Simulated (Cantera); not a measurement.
Input (Python, Cantera) and output of one run.

```python
import numpy as np
import cantera as ct

gas_names = """
    C CCL CCLF3 CCL2 CCL2F2 CCL3 CCL3F CCL4 CF CF2 CF3 CF4 CH CHCL CHCLF2 CHCL2F CHCL3 CHF3 CH2 CH2CLF
    CH2CL2 CH2F2 CH3 CH3CL CH3F CH4 C2 C2CL2 C2CL4 C2CL6 C2F2 C2F4 C2H C2HCL C2HF C2H2,acetylene
    C2H2,vinylidene C2H3,vinyl C2H4 C2H5 C2H6 C3 C3H3,propargyl C3H4,allene C3H4,propyne C3H4,cyclo-
    C3H5,allyl C3H6,propylene C3H6,cyclo- C3H7,n-propyl C3H7,i-propyl C3H8 C4 C4H2 C4H4,1,3-cyclo-
    C4H6,butadiene C4H6,2-butyne C4H6,cyclo- C4H8,1-butene C4H8,cis2-buten C4H8,tr2-butene
    C4H8,isobutene C4H8,cyclo- C4H9,n-butyl C4H9,i-butyl C4H9,s-butyl C4H9,t-butyl C4H10,isobutane
    C4H10,n-butane C5 C5H6,1,3cyclo- C5H8,cyclo- C5H10,1-pentene C5H10,cyclo- C5H11,pentyl
    C5H11,t-pentyl C5H12,n-pentane C5H12,i-pentane CH3C(CH3)2CH3 C6H2 C6H5,phenyl C6H6 C6H10,cyclo-
    C6H12,1-hexene C6H12,cyclo- C6H13,n-hexyl C7H7,benzyl C7H8 C7H14,1-heptene C7H15,n-heptyl
    C7H16,n-heptane C8H8,styrene C8H10,ethylbenz C8H16,1-octene C8H17,n-octyl C8H18,isooctane
    C8H18,n-octane C9H19,n-nonyl C10H8,naphthale C10H21,n-decyl C12H9,o-bipheny C12H10,bipheny CL CLF
    CLF3 CL2 F F2 H HCL HF H2 H2F2 H3F3 H4F4 H5F5 H6F6 H7F7
""".split()
cond_names = """
    C(gr) C6H6(L) C7H8(L) C8H18(L),n-octa
""".split()


def load(file, names, dense=False):
    # The tables refer to 1 bar. Condensed volumes are neglected.
    table = {s.name: s for s in ct.Species.list_from_file(file)}
    out = []
    for n in names:
        d = dict(table[n].input_data)
        d["thermo"] = dict(d["thermo"], **{"reference-pressure": 1e5})
        if dense:
            d["equation-of-state"] = {"model": "constant-volume", "density": "1e6 g/cm^3"}
        out.append(ct.Species.from_dict(d))
    return out


gas = ct.Solution(thermo="ideal-gas", species=load("nasa_gas.yaml", gas_names))
cond = {s.name: ct.Solution(thermo="fixed-stoichiometry", species=[s], name=s.name)
        for s in load("nasa_condensed.yaml", cond_names, dense=True)}
atoms = {
    'CH2F2': {'C': 1, 'H': 2, 'F': 2},
    'HCl': {'H': 1, 'CL': 1},
    'H2': {'H': 2},
}
top_T = {'C(gr)': 4500}  # K; cautious upper limits of use, not melting points


def equilibrate(T, P, feed):
    n = {}
    for name, mol in feed.items():
        for a, k in atoms[name].items():
            n[a] = n.get(a, 0.0) + k * mol
    gas.TPX = T, P, n
    mass = sum(n.values()) * gas.mean_molecular_weight
    gas.equilibrate("TP")
    valid = [c for c in cond.values() if c.min_temp <= T <= top_T.get(c.name, c.max_temp)]
    mix = ct.Mixture([(gas, mass / gas.mean_molecular_weight)] + [(c, 0.0) for c in valid])
    mix.T, mix.P = T, P
    mix.equilibrate("TP", solver="vcs", rtol=1e-11, max_steps=5000)
    return mix


results = []
feed = {'CH2F2': 1, 'HCl': 0.016, 'H2': 3.4}  # mol
for P in [1, 3.2, 10, 32, 100, 320, 1000, 3200, 10000, 32000, 100000]:
    for T in [1373, 1523, 1673, 1823, 1973, 2123, 2273, 2423, 2573, 2723, 2873, 3023]:
        mix = equilibrate(T, P, feed)
        results.append((T, P, feed, dict(zip(mix.species_names, mix.species_moles))))

for T, P, feed, n in results:
    print(f"{T:7g} {P:10.4g}  " + (" + ".join(c for c in cond_names if n.get(c, 0) > 1e-12) or "gas only"))
```

Result:

```
   1373          1  C(gr)
   1523          1  C(gr)
   1673          1  C(gr)
   1823          1  C(gr)
   1973          1  C(gr)
   2123          1  C(gr)
   2273          1  C(gr)
   2423          1  C(gr)
   2573          1  gas only
   2723          1  gas only
   2873          1  gas only
   3023          1  gas only
   1373        3.2  C(gr)
   1523        3.2  C(gr)
   1673        3.2  C(gr)
   1823        3.2  C(gr)
   1973        3.2  C(gr)
   2123        3.2  C(gr)
   2273        3.2  C(gr)
   2423        3.2  C(gr)
   2573        3.2  gas only
   2723        3.2  gas only
   2873        3.2  gas only
   3023        3.2  gas only
   1373         10  C(gr)
   1523         10  C(gr)
   1673         10  C(gr)
   1823         10  C(gr)
   1973         10  C(gr)
   2123         10  C(gr)
   2273         10  C(gr)
   2423         10  C(gr)
   2573         10  C(gr)
   2723         10  gas only
   2873         10  gas only
   3023         10  gas only
   1373         32  C(gr)
   1523         32  C(gr)
   1673         32  C(gr)
   1823         32  C(gr)
   1973         32  C(gr)
   2123         32  C(gr)
   2273         32  C(gr)
   2423         32  C(gr)
   2573         32  C(gr)
   2723         32  gas only
   2873         32  gas only
   3023         32  gas only
   1373        100  C(gr)
   1523        100  C(gr)
   1673        100  C(gr)
   1823        100  C(gr)
   1973        100  C(gr)
   2123        100  C(gr)
   2273        100  C(gr)
   2423        100  C(gr)
   2573        100  C(gr)
   2723        100  C(gr)
   2873        100  gas only
   3023        100  gas only
   1373        320  C(gr)
   1523        320  C(gr)
   1673        320  C(gr)
   1823        320  C(gr)
   1973        320  C(gr)
   2123        320  C(gr)
   2273        320  C(gr)
   2423        320  C(gr)
   2573        320  C(gr)
   2723        320  C(gr)
   2873        320  C(gr)
   3023        320  gas only
   1373       1000  C(gr)
   1523       1000  C(gr)
   1673       1000  C(gr)
   1823       1000  C(gr)
   1973       1000  C(gr)
   2123       1000  C(gr)
   2273       1000  C(gr)
   2423       1000  C(gr)
   2573       1000  C(gr)
   2723       1000  C(gr)
   2873       1000  C(gr)
   3023       1000  gas only
   1373       3200  C(gr)
   1523       3200  C(gr)
   1673       3200  C(gr)
   1823       3200  C(gr)
   1973       3200  C(gr)
   2123       3200  C(gr)
   2273       3200  C(gr)
   2423       3200  C(gr)
   2573       3200  C(gr)
   2723       3200  C(gr)
   2873       3200  C(gr)
   3023       3200  C(gr)
   1373      1e+04  C(gr)
   1523      1e+04  C(gr)
   1673      1e+04  C(gr)
   1823      1e+04  C(gr)
   1973      1e+04  C(gr)
   2123      1e+04  C(gr)
   2273      1e+04  C(gr)
   2423      1e+04  C(gr)
   2573      1e+04  C(gr)
   2723      1e+04  C(gr)
   2873      1e+04  C(gr)
   3023      1e+04  C(gr)
   1373    3.2e+04  C(gr)
   1523    3.2e+04  C(gr)
   1673    3.2e+04  C(gr)
   1823    3.2e+04  C(gr)
   1973    3.2e+04  C(gr)
   2123    3.2e+04  C(gr)
   2273    3.2e+04  C(gr)
   2423    3.2e+04  C(gr)
   2573    3.2e+04  C(gr)
   2723    3.2e+04  C(gr)
   2873    3.2e+04  C(gr)
   3023    3.2e+04  C(gr)
   1373      1e+05  C(gr)
   1523      1e+05  C(gr)
   1673      1e+05  C(gr)
   1823      1e+05  C(gr)
   1973      1e+05  C(gr)
   2123      1e+05  C(gr)
   2273      1e+05  C(gr)
   2423      1e+05  C(gr)
   2573      1e+05  C(gr)
   2723      1e+05  C(gr)
   2873      1e+05  C(gr)
   3023      1e+05  C(gr)
```

These are equilibrium values from Cantera (NASA tables, ideal gas, pure condensed phases), not measurements of a reactor.
